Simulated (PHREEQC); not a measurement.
0.052 g of hydrous ferric oxide (600 m²/g; 0.2 weak and 0.005 strong sites per Fe, Dzombak-Morel constants, diffuse double layer) in 1 kg of water with 0.05 mol/kgw of an inert sodium salt and 4.3e-05 mol/kgw NaH2PO4 and 8.4e-06 mol/kgw NaAsO2, at 25 °C; the pH is set by adding NaOH or the inert anion's acid. The system is closed to oxygen. No CO2 enters from the air. Nothing may precipitate in this run.

Base run: PHREEQC, ion-association model, wateq4f.dat. Each further column changes one thing. The table gives P sorbed (%).

```
pH    base  no electrostatic term (-no_edl)  background salt from 0.05 to 0.005 mol/kgw  oxide from 0.052 to 0.26 g/kgw
----  ----  -------------------------------  ------------------------------------------  ------------------------------
3     99.8                             64.8                                       100.0                           100.0
3.38  99.8                             66.2                                       100.0                           100.0
4.12  99.7                             67.2                                       100.0                           100.0
4.5   99.7                             67.7                                        99.9                           100.0
5.25  99.5                             70.2                                        99.8                           100.0
5.62  99.2                             73.3                                        99.6                           100.0
6.38  97.4                             83.6                                        98.2                           100.0
6.75  94.7                             87.6                                        96.0                           100.0
7.5   78.4                             89.9                                        81.2                            99.6
7.88  62.9                             89.0                                        66.3                            98.4
8.62  28.9                             84.5                                        30.7                            79.7
9     15.1                             79.0                                        15.5                            53.1
```

H3PO4, which wateq4f.dat lacks, is added to it with the constant of phreeqc.dat. The oxide is taken as insoluble; below pH 4 it would dissolve.
